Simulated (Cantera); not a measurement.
Input: 1 mol Si, a varied amount of N₂O, 4.5 mol H₂, at 0.00190 bar.

Equilibrium computed with Cantera from the NASA thermochemical tables; the gas is ideal and each condensed phase is pure. Candidate condensed phases: H₂O, Si, SiO₂, Si₂N₂O, Si₃N₄; 35 gas species. Mutual solubility and eutectic melting of coexisting phases are not modelled. The tables hold silica as quartz up to 1696 K and as liquid above; real silica turns to tridymite and cristobalite and melts near 1996 K. Kinetics and transport are ignored.

Stable condensed phases, one row left out:

```
T in °C \ n(N₂O) in mol
         0.32 0.43 0.55 0.66 0.77 0.89    1  1.1  1.2  1.3  1.5
   1850     A    B    B    B    B    B    B    B    B    B    B
   1775     A    A    A    A    B    B    B    B    B    B    B
   1625     A    A    A    A    A    A    B    B    B    C    C
   1550     A    A    A    A    A    A    B    C    C    C    C
   1475     A    A    A    A    A    A    B    C    C    C    C
   1400     A    A    A    D    D    E    B    C    C    C    C
   1325     D    D    D    E    E    E    E    C    C    C    C
   1250     D    D    E    F    F    F    F    F    F    F    F
   1175     D    D    F    F    F    F    F    F    F    F    F
   1100     D    D    F    F    F    F    F    F    F    F    F
```

A: Si; B: gas only; C: SiO₂; D: Si + Si₂N₂O; E: Si₂N₂O; F: SiO₂ + Si₂N₂O.

Q: Give the row for 1700 °C.

A: 0.32: Si; 0.43: Si; 0.55: Si; 0.66: Si; 0.77: Si; 0.89: gas only; 1: gas only; 1.1: gas only; 1.2: gas only; 1.3: gas only; 1.5: gas only.
